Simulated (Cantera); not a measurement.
What does this Cantera script print?

```python
import numpy as np
import cantera as ct

gas = ct.Solution("gri30.yaml")
gas.TPX = 475, 49000, {'CH4': 1, 'O2': 3.03, 'N2': 11.4}
inlet = ct.Reservoir(gas, clone=True)
gas.equilibrate("HP")  # start burning
reactor = ct.IdealGasConstPressureReactor(gas, energy="on", clone=False)
exhaust = ct.Reservoir(gas, clone=True)
tau = [0.12, 0.045, 0.017, 0.0067, 0.0026, 0.001, 0.00039, 0.00015, 5.9e-05, 2.3e-05, 8.9e-06, 3.5e-06][0]
for a, b in ((inlet, reactor), (reactor, exhaust)):
    ct.MassFlowController(a, b, mdot=lambda t: reactor.mass / tau)
net = ct.ReactorNet([reactor])
show = ['CH4', 'O2', 'HCO', 'H2O2', 'CO', 'CH2O']

rows = []
print(f"{'tau/s':>10s}{'T/K':>9s}" + "".join(f"{s:>11s}" for s in show))
for tau in [0.12, 0.045, 0.017, 0.0067, 0.0026, 0.001, 0.00039, 0.00015, 5.9e-05, 2.3e-05, 8.9e-06, 3.5e-06]:
    net.initial_time = 0.0
    net.advance(30 * tau)
    before = gas.X
    net.advance(40 * tau)
    drift = np.max(np.abs(gas.X - before) / (gas.X + 1e-9))
    rows.append([gas.T, *gas[show].X, drift])
    print(f"{tau:10.3e}{gas.T:9.1f}" + "".join(f"{x:11.3e}" for x in gas[show].X))
```

Result:

```
     tau/s      T/K        CH4         O2        HCO       H2O2         CO       CH2O
 1.200e-01   1890.2  8.280e-06  6.649e-02  2.895e-08  5.396e-08  8.810e-04  1.061e-06
 4.500e-02   1877.3  1.558e-05  6.663e-02  8.022e-08  7.553e-08  1.571e-03  2.087e-06
 1.700e-02   1855.7  2.916e-05  6.697e-02  2.194e-07  1.086e-07  2.754e-03  3.991e-06
 6.700e-03   1823.5  5.443e-05  6.763e-02  5.654e-07  1.558e-07  4.539e-03  7.364e-06
 2.600e-03   1776.0  1.086e-04  6.886e-02  1.445e-06  2.285e-07  7.214e-03  1.396e-05
 1.000e-03   1710.8  2.418e-04  7.118e-02  3.639e-06  3.457e-07  1.125e-02  2.833e-05
 3.900e-04   1625.7  6.516e-04  7.606e-02  9.068e-06  5.404e-07  1.816e-02  6.629e-05
 1.500e-04    475.0  6.481e-02  1.964e-01  5.248e-33 -5.878e-19 -1.454e-15 -5.258e-17
 5.900e-05    475.0  6.481e-02  1.964e-01  3.178e-38  7.911e-23  1.957e-19  7.077e-21
 2.300e-05    475.0  6.481e-02  1.964e-01  2.005e-39  4.997e-24  1.236e-20  4.471e-22
 8.900e-06    475.0  6.481e-02  1.964e-01  1.266e-40  3.157e-25  7.809e-22  2.824e-23
 3.500e-06    475.0  6.481e-02  1.964e-01  7.997e-42  1.994e-26  4.933e-23  1.784e-24
```

Cantera simulation using GRI-Mech 3.0 (53 species, 325 reactions); the numbers are that mechanism's predictions, not measurements.
